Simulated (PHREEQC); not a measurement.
Part of a PHREEQC output (ion-association model, phreeqc.dat) (species under 1e-09 mol/kgw left out):

```
Initial solution 1.

-----------------------------Solution composition------------------------------

	Elements           Molality       Moles

	Al                6.400e-02   6.400e-02
	C(4)              9.752e-06   9.752e-06  Equilibrium with CO2(g)
	Cl                2.400e-01   2.400e-01
	Mg                1.300e-02   1.300e-02
	S(6)              1.090e-01   1.090e-01

----------------------------Description of solution----------------------------

                                       pH  =   0.846      Charge balance
                                       pe  =   4.000
    Specific Conductance (µS/cm,  25°C)  = 65885
                        Density (g/cm³)  =   1.01260
                               Volume (L)  =   1.00856
                        Activity of water  =   0.990
                 Ionic strength (mol/kgw)  =   4.274e-01
                       Mass of water (kg)  =   1.000e+00
                 Total alkalinity (eq/kg)  =  -2.400e-01
                       Total CO2 (mol/kg)  =   9.752e-06
                       Temperature (°C)  =  25.00
                  Electrical balance (eq)  =   1.877e-11
 Percent error, 100*(Cat-|An|)/(Cat+|An|)  =   0.00
                               Iterations  =  20
                                  Total H  = 1.112524e+02
                                  Total O  = 5.594224e+01

----------------------------Distribution of species----------------------------

                                               Log       Log       Log    mole V
   Species          Molality    Activity  Molality  Activity     Gamma  cm³/mol

   H+              1.853e-01   1.426e-01    -0.732    -0.846    -0.114      0.00
   H2O             5.551e+01   9.903e-01     1.744    -0.004     0.000     18.07
Al            6.400e-02
   AlSO4+          3.338e-02   2.259e-02    -1.476    -1.646    -0.170     (0)
   Al+3            2.662e-02   2.524e-03    -1.575    -2.598    -1.023    -40.48
   Al(SO4)2-       2.989e-03   2.023e-03    -2.525    -2.694    -0.170     (0)
   AlHSO4+2        1.002e-03   2.857e-04    -2.999    -3.544    -0.545     (0)
   AlOH+2          7.217e-07   1.741e-07    -6.142    -6.759    -0.618    -26.73
C(4)          9.752e-06
   CO2             9.752e-06   1.076e-05    -5.011    -4.968     0.043     34.43
Cl            2.400e-01
   Cl-             2.400e-01   1.585e-01    -0.620    -0.800    -0.180     18.64
Mg            1.300e-02
   Mg+2            1.103e-02   3.284e-03    -1.958    -2.484    -0.526    -20.63
   MgSO4           1.975e-03   2.179e-03    -2.704    -2.662     0.043      5.84
S(6)          1.090e-01
   HSO4-           5.371e-02   3.925e-02    -1.270    -1.406    -0.136     40.83
   AlSO4+          3.338e-02   2.259e-02    -1.476    -1.646    -0.170     (0)
   SO4-2           1.295e-02   2.831e-03    -1.888    -2.548    -0.660     16.86
   Al(SO4)2-       2.989e-03   2.023e-03    -2.525    -2.694    -0.170     (0)
   MgSO4           1.975e-03   2.179e-03    -2.704    -2.662     0.043      5.84
   AlHSO4+2        1.002e-03   2.857e-04    -2.999    -3.544    -0.545     (0)

------------------------------Saturation indices-------------------------------

  Phase               SI** log IAP   log K(298 K,   1 atm)

  Al(OH)3(a)      -10.87     -0.07   10.80  Al(OH)3
  CO2(g)           -3.50     -4.97   -1.47  CO2	 Pressure   0.0 atm, phi 1.000
  Gibbsite         -8.18     -0.07    8.11  Al(OH)3
  H2(g)            -9.74    -12.84   -3.10  H2
  H2O(g)           -1.51     -0.00    1.50  H2O
  O2(g)           -63.81    -66.71   -2.89  O2

**For a gas, SI = log10(fugacity). Fugacity = pressure * phi / 1 atm.
  For ideal gases, phi = 1.
```

Task: What share of the S does its main species hold, and what mean charge does dissolved S carry?

Result: HSO4- holds 49 % of the S; over all its species the charge per S is -0.43.

Precipitation was switched off in this run. Complexes and solids missing from the database can't appear. Rows of some solids may be left out of the saturation table. The pe isn't typed and stays at its default of 4, so the indices of metals, sulfur and redox gases mean little. The printed conductance leaves out ions that have no diffusion coefficient in the database.
